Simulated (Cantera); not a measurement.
A freely propagating, adiabatic, planar premixed flame of C2H6 : O2 : N2 = 1 : 3.18 : 14.6 (molar parts), unburnt at 398 K and 1.01 bar; multicomponent transport, grid criteria slope 0.08 and curve 0.16, no radiation.

Computed with Cantera and GRI-Mech 3.0 (53 species, 325 reactions). Burning velocities carry a grid error of a few per cent, more on coarse grids.

x: mole fraction of selected species; z is measured from the peak of heat release.

| z (mm) | T (K) | u (m/s) | x C2H6 | x O2 | x CH3 | x H2O2 | x CO | x C2H4 |
|---|---|---|---|---|---|---|---|---|
| -1.29 | 398 | 0.479 | 0.0532 | 0.169 | <1e-8 | 4.68e-8 | 3.57e-6 | 1.62e-7 |
| -0.861 | 400 | 0.482 | 0.0531 | 0.169 | <1e-8 | (withheld) | (withheld) | (withheld) |
| -0.646 | 409 | 0.495 | 0.0529 | 0.168 | <1e-8 | 3.75e-6 | 0.000290 | 2.52e-5 |
| -0.430 | 479 | 0.583 | 0.0515 | 0.161 | 3.63e-8 | 2.65e-5 | 0.00231 | 0.000301 |
| -0.215 | 890 | 1.11 | 0.0371 | 0.126 | 9.07e-5 | 9.18e-5 | 0.0172 | 0.00316 |
| -0.108 | 1291 | 1.64 | 0.0167 | 0.0870 | 0.00132 | 5.01e-5 | 0.0355 | 0.00524 |
| 0 | 1665 | 2.15 | 0.00110 | 0.0444 | 0.00172 | 1.43e-6 | 0.0542 | 0.00234 |
| 0.108 | 1813 | 2.34 | 2.46e-6 | 0.0207 | 0.000130 | 2.73e-7 | 0.0530 | 9.49e-5 |
| 0.215 | 1856 | 2.38 | <1e-8 | 0.0126 | 5.12e-6 | 2.41e-7 | 0.0445 | 1.17e-6 |
| 0.430 | 1901 | 2.43 | <1e-8 | (withheld) | (withheld) | (withheld) | (withheld) | <1e-8 |
| 0.861 | 1954 | 2.48 | <1e-8 | 0.00636 | <1e-8 | 1.43e-7 | 0.0324 | <1e-8 |
| 1.72 | 2010 | 2.55 | <1e-8 | 0.00439 | <1e-8 | 9.51e-8 | 0.0306 | <1e-8 |
| 3.44 | 2060 | 2.60 | <1e-8 | 0.00260 | <1e-8 | 5.86e-8 | 0.0287 | <1e-8 |

### Question
Some entries are withheld; supply them.

### Answer

- -0.861, x H2O2: 6.25e-7
- -0.861, x CO: 4.76e-5
- -0.861, x C2H4: 3.01e-6
- 0.430, x O2: 0.00853
- 0.430, x CH3: 1.46e-8
- 0.430, x H2O2: 1.97e-7
- 0.430, x CO: 0.0362
